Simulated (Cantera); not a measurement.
A perfectly stirred reactor is fed with 6.18 % CO, 1.05 % H₂, 5.19 % CH₄, 18.4 % O₂, 69.2 % N₂, equivalence ratio 0.76, at 10.0 bar; it is adiabatic with a 300 K inlet, and is followed from long to short residence time, starting on the burning branch (τ in s: 0.025, 0.013, 0.0073, 0.004, 0.0022, 0.0012, 0.00064, 0.00035, 0.00019, 0.0001, 5.7e-05, 3.1e-05).

Model: GRI-Mech 3.0 (53 species, 325 reactions), integrated in Cantera.

One state of this run: T (K) = 2020; x CO = 0.00150; x H₂ = 0.000201; x CH₄ = 1.74e-5; x CH₃ = 5.43e-6; x CH₂O = 2.52e-6; x H₂O₂ = 2.79e-7. x: mole fraction; the columns are a selection and need not sum to one.

Question: Which value of τ (s) does it belong to?
(A) 0.00010
(B) 0.0040
(C) 0.0022
(D) 0.00035

Answer: B, 0.0040
